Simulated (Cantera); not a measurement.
What does this Cantera script print?

```python
import numpy as np
import cantera as ct

gas_names = """
    C CCL CCL2 CCL3 CCL4 CH CHCL CHCL3 CH2 CH2CL2 CH3 CH3CL CH4 C2 C2CL2 C2CL4 C2CL6 C2H C2HCL
    C2H2,acetylene C2H2,vinylidene C2H3,vinyl C2H4 C2H5 C2H6 C3 C3H3,propargyl C3H4,allene C3H4,propyne
    C3H4,cyclo- C3H5,allyl C3H6,propylene C3H6,cyclo- C3H7,n-propyl C3H7,i-propyl C3H8 C4 C4H2
    C4H4,1,3-cyclo- C4H6,butadiene C4H6,2-butyne C4H6,cyclo- C4H8,1-butene C4H8,cis2-buten
    C4H8,tr2-butene C4H8,isobutene C4H8,cyclo- C4H9,n-butyl C4H9,i-butyl C4H9,s-butyl C4H9,t-butyl
    C4H10,isobutane C4H10,n-butane C5 C5H6,1,3cyclo- C5H8,cyclo- C5H10,1-pentene C5H10,cyclo-
    C5H11,pentyl C5H11,t-pentyl C5H12,n-pentane C5H12,i-pentane CH3C(CH3)2CH3 C6H2 C6H5,phenyl C6H6
    C6H10,cyclo- C6H12,1-hexene C6H12,cyclo- C6H13,n-hexyl C7H7,benzyl C7H8 C7H14,1-heptene
    C7H15,n-heptyl C7H16,n-heptane C8H8,styrene C8H10,ethylbenz C8H16,1-octene C8H17,n-octyl
    C8H18,isooctane C8H18,n-octane C9H19,n-nonyl C10H8,naphthale C10H21,n-decyl C12H9,o-bipheny
    C12H10,bipheny CL CL2 H HCL H2 Si SiC SiC2 SiC4H12 SiCL SiCL2 SiCL3 SiCL4 SiH SiHCL3 SiH2 SiH2CL2
    SiH3 SiH3CL SiH4 Si2 Si2C Si3
""".split()
cond_names = """
    C(gr) C6H6(L) C7H8(L) C8H18(L),n-octa Si(cr) Si(L) SiC(b)
""".split()


def load(file, names, dense=False):
    # The tables refer to 1 bar. Condensed volumes are neglected.
    table = {s.name: s for s in ct.Species.list_from_file(file)}
    out = []
    for n in names:
        d = dict(table[n].input_data)
        d["thermo"] = dict(d["thermo"], **{"reference-pressure": 1e5})
        if dense:
            d["equation-of-state"] = {"model": "constant-volume", "density": "1e6 g/cm^3"}
        out.append(ct.Species.from_dict(d))
    return out


gas = ct.Solution(thermo="ideal-gas", species=load("nasa_gas.yaml", gas_names))
cond = {s.name: ct.Solution(thermo="fixed-stoichiometry", species=[s], name=s.name)
        for s in load("nasa_condensed.yaml", cond_names, dense=True)}
atoms = {
    'SiHCl3': {'Si': 1, 'H': 1, 'CL': 3},
    'C2H2': {'C': 2, 'H': 2},
    'H2': {'H': 2},
}
top_T = {'C(gr)': 4500, 'SiC(b)': 3050}  # K; cautious upper limits of use, not melting points


def equilibrate(T, P, feed):
    n = {}
    for name, mol in feed.items():
        for a, k in atoms[name].items():
            n[a] = n.get(a, 0.0) + k * mol
    gas.TPX = T, P, n
    mass = sum(n.values()) * gas.mean_molecular_weight
    gas.equilibrate("TP")
    valid = [c for c in cond.values() if c.min_temp <= T <= top_T.get(c.name, c.max_temp)]
    mix = ct.Mixture([(gas, mass / gas.mean_molecular_weight)] + [(c, 0.0) for c in valid])
    mix.T, mix.P = T, P
    mix.equilibrate("TP", solver="vcs", rtol=1e-11, max_steps=5000)
    return mix


results = []
feed = {'SiHCl3': 1, 'C2H2': 0.081, 'H2': 4.7}  # mol
P = 10000  # Pa
for T in [1825, 1875, 1925, 1975, 2025, 2075, 2125]:
    mix = equilibrate(T, P, feed)
    results.append((T, P, feed, dict(zip(mix.species_names, mix.species_moles))))
    x = sorted(zip(gas.X, gas.species_names), reverse=True)
    print(f"T = {T:g} K  P = {P:g} Pa  gas = {mix.phase_moles(0):.4g} mol")
    print("   x: " + "  ".join(f"{s} {v:.3e}" for v, s in x if v > 0.001))
    print("   condensed (mol): " + ("  ".join(f"{mix.phase(i).name} {mix.phase_moles(i):.4g}"
          for i in range(1, mix.n_phases) if mix.phase_moles(i) > 1e-12) or "none"))
```

Output:

```
T = 1825 K  P = 10000 Pa  gas = 6.77 mol
   x: H2 6.837e-01  HCL 1.911e-01  SiCL2 1.192e-01  SiCL3 3.944e-03  H 1.152e-03
   condensed (mol): SiC(b) 0.162
T = 1875 K  P = 10000 Pa  gas = 6.777 mol
   x: H2 6.823e-01  HCL 1.919e-01  SiCL2 1.197e-01  SiCL3 3.238e-03  H 1.712e-03
   condensed (mol): SiC(b) 0.162
T = 1925 K  P = 10000 Pa  gas = 6.784 mol
   x: H2 6.808e-01  HCL 1.926e-01  SiCL2 1.200e-01  SiCL3 2.679e-03  H 2.494e-03
   condensed (mol): SiC(b) 0.162
T = 1975 K  P = 10000 Pa  gas = 6.792 mol
   x: H2 6.790e-01  HCL 1.933e-01  SiCL2 1.199e-01  H 3.565e-03  SiCL3 2.235e-03
   condensed (mol): SiC(b) 0.1619
T = 2025 K  P = 10000 Pa  gas = 6.802 mol
   x: H2 6.766e-01  HCL 1.941e-01  SiCL2 1.194e-01  H 5.006e-03  SiCL3 1.877e-03  CL 1.066e-03  SiCL 1.057e-03
   condensed (mol): SiC(b) 0.1618
T = 2075 K  P = 10000 Pa  gas = 6.816 mol
   x: H2 6.735e-01  HCL 1.952e-01  SiCL2 1.185e-01  H 6.913e-03  SiCL3 1.588e-03  SiCL 1.531e-03  CL 1.478e-03
   condensed (mol): SiC(b) 0.1617
T = 2125 K  P = 10000 Pa  gas = 6.835 mol
   x: H2 6.692e-01  HCL 1.967e-01  SiCL2 1.169e-01  H 9.394e-03  SiCL 2.158e-03  CL 2.026e-03  Si 1.683e-03  SiCL3 1.351e-03
   condensed (mol): SiC(b) 0.1613
```

Equilibrium computed with Cantera from the NASA thermochemical tables; the gas is ideal and each condensed phase is pure. The tables' values for SiCl3, SiCl are old estimates; treat these amounts as uncertain. Gases not in the tables: Si2H6 and higher silanes.
